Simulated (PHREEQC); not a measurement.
Make-up at 25 °C: 0.0022 mol/kgw NH4HF2, 0.13 mol/kgw (NH4)2SiF6, 0.00012 mol/kgw HBF4 and 0.00014 mol/kgw HCl. Closed to the air; pH follows from the charge balance.

Model: ion-association model, wateq4f.dat, run in PHREEQC.

Give the saturation index SI = log(IAP/K) of Quartz (SiO2), SiO2(a) (SiO2), Chalcedony (SiO2), before anything precipitates. Which could form?

Quartz +0.48; SiO2(a) -0.79; Chalcedony +0.05. Supersaturated: Quartz, Chalcedony. (pH 3.09.)

SiF6-2 is the database's only silicon fluoride. Real BF4- forms and hydrolyses slowly; the run takes it at equilibrium.
